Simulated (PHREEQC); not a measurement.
Solution (13 °C): 0.0001 mol CaSO4, 7e-05 mol Na2SO4 and 0.068 mol NaCl per kg of water. Closed to the air; pH follows from the charge balance.

Computed with PHREEQC (ion-association model, phreeqc.dat).

### Question
Give the saturation index SI = log(IAP/K) of Halite (NaCl), Gypsum (CaSO4:2H2O), before anything precipitates. Which could form?

### Answer
Halite -4.08; Gypsum -3.97. All of them are undersaturated.

Constants without temperature data keep their 25 °C values here.

A positive SI says that a solid can form, not how fast.
